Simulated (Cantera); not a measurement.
Cantera with NASA thermochemical tables; ideal gases at 1 bar, condensed phases pure. Values are per mole of reaction as written; species without (g) are pure solids or liquids, kept so even where they would boil at 1 bar. TiN, TiO: taken at fixed stoichiometry.

TiN + O(g) + Cl2(g) ⇌ TiCl2 + NO(g)

```
T (K)    ΔH° (kJ)   ΔS° (J/K)    ΔG° (kJ)     log10 K
-----  ----------  ----------  ----------  ----------
473        -335.1      -114.5      -280.9       31.02
483    (withheld)  (withheld)  (withheld)  (withheld)
493        -335.0      -114.4      -278.6       29.52
503        -335.0      -114.4      -277.5       28.82
513    (withheld)  (withheld)  (withheld)  (withheld)
523    (withheld)  (withheld)  (withheld)  (withheld)
533        -334.9      -114.2      -274.1       26.86
543    (withheld)  (withheld)  (withheld)  (withheld)
```

Question: What belongs in the gaps?

Answer: 
- 483, ΔH° (kJ): -335.1
- 483, ΔS° (J/K): -114.5
- 483, ΔG° (kJ): -279.8
- 483, log10 K: 30.26
- 513, ΔH° (kJ): -335.0
- 513, ΔS° (J/K): -114.3
- 513, ΔG° (kJ): -276.3
- 513, log10 K: 28.14
- 523, ΔH° (kJ): -335.0
- 523, ΔS° (J/K): -114.3
- 523, ΔG° (kJ): -275.2
- 523, log10 K: 27.48
- 543, ΔH° (kJ): -334.9
- 543, ΔS° (J/K): -114.2
- 543, ΔG° (kJ): -272.9
- 543, log10 K: 26.25
